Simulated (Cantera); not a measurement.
What does this Cantera script print?

```python
import numpy as np
import cantera as ct

gas = ct.Solution("gri30.yaml")
gas.TPX = 350, 1700000, {'C2H6': 1, 'O2': 8.14, 'N2': 30.6}
inlet = ct.Reservoir(gas, clone=True)
gas.equilibrate("HP")  # start burning
reactor = ct.IdealGasConstPressureReactor(gas, energy="on", clone=False)
exhaust = ct.Reservoir(gas, clone=True)
tau = [0.029, 0.011, 0.0045, 0.0017, 0.00068, 0.00027, 0.0001, 4.1e-05, 1.6e-05][0]
for a, b in ((inlet, reactor), (reactor, exhaust)):
    ct.MassFlowController(a, b, mdot=lambda t: reactor.mass / tau)
net = ct.ReactorNet([reactor])
show = ['C2H6', 'O2', 'CH3', 'C2H2', 'CO']

rows = []
print(f"{'tau/s':>10s}{'T/K':>9s}" + "".join(f"{s:>11s}" for s in show))
for tau in [0.029, 0.011, 0.0045, 0.0017, 0.00068, 0.00027, 0.0001, 4.1e-05, 1.6e-05]:
    net.initial_time = 0.0
    net.advance(30 * tau)
    before = gas.X
    net.advance(40 * tau)
    drift = np.max(np.abs(gas.X - before) / (gas.X + 1e-9))
    rows.append([gas.T, *gas[show].X, drift])
    print(f"{tau:10.3e}{gas.T:9.1f}" + "".join(f"{x:11.3e}" for x in gas[show].X))
```

Result:

```
     tau/s      T/K       C2H6         O2        CH3       C2H2         CO
 2.900e-02   1379.8  3.503e-05  1.169e-01  7.007e-07  8.069e-06  2.217e-03
 1.100e-02   1337.6  1.127e-04  1.197e-01  1.488e-06  1.436e-05  5.702e-03
 4.500e-03    350.0  2.516e-02  2.048e-01 -8.296e-28 -2.060e-20 -3.223e-18
 1.700e-03    350.0  2.516e-02  2.048e-01 -2.315e-29 -5.756e-22 -9.007e-20
 6.800e-04    350.0  2.516e-02  2.048e-01 -1.462e-30 -3.636e-23 -5.689e-21
 2.700e-04    350.0  2.516e-02  2.048e-01 -9.233e-32 -2.297e-24 -3.594e-22
 1.000e-04    350.0  2.516e-02  2.048e-01 -5.832e-33 -1.451e-25 -2.270e-23
 4.100e-05    350.0  2.516e-02  2.048e-01 -3.684e-34 -9.164e-27 -1.434e-24
 1.600e-05    350.0  2.516e-02  2.048e-01 -2.327e-35 -5.788e-28 -9.057e-26
```

Computed with Cantera and GRI-Mech 3.0 (53 species, 325 reactions). The pressure lies above the range GRI-Mech 3.0 was tuned for (to about 10 atm).
